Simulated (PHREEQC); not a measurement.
Solution (20 °C): 0.5 mmol/kgw BaCl2, 2.2 mmol/kgw Na2SO4 and 0.000108 mmol/kgw H4SiO4. Closed to the air; pH follows from the charge balance.

Computed with PHREEQC (ion-association model, phreeqc.dat).

**Question.** The ionic strength comes out as 0.00738 mol/kgw. What activity coefficients do NaSO4-, Cl-, Ba+2, SO4-2, Na+ get?

**Answer.** NaSO4- 0.92, Cl- 0.91, Ba+2 0.70, SO4-2 0.70, Na+ 0.92.

Precipitation was switched off in this run. The solution is supersaturated, for example in Barite, so a real one may precipitate; this is no full list. Species that the database lacks are ignored.
